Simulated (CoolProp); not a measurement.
R1234yf at 293.15 K and 10.1 MPa is throttled through a valve to 1.58 MPa with no heat exchange. Each further row changes one setting.

Values from CoolProp's reference Helmholtz-energy equation of state, Lemmon 2022.

| case | temperature change (K) | final phase | final density (kg/m³) |
|---|---|---|---|
| as stated | +1.1 | liquid | 1110 |
| outlet pressure 0.474 MPa | (withheld) | two-phase, vapour fraction 0.075 | (withheld) |
| outlet pressure 2.05 MPa | +1.1 | liquid | (withheld) |

### Question
What belongs in the gaps?

### Answer

- outlet pressure 0.474 MPa, temperature change (K): -7.4
- outlet pressure 0.474 MPa, final density (kg/m³): 272
- outlet pressure 2.05 MPa, final density (kg/m³): 1120
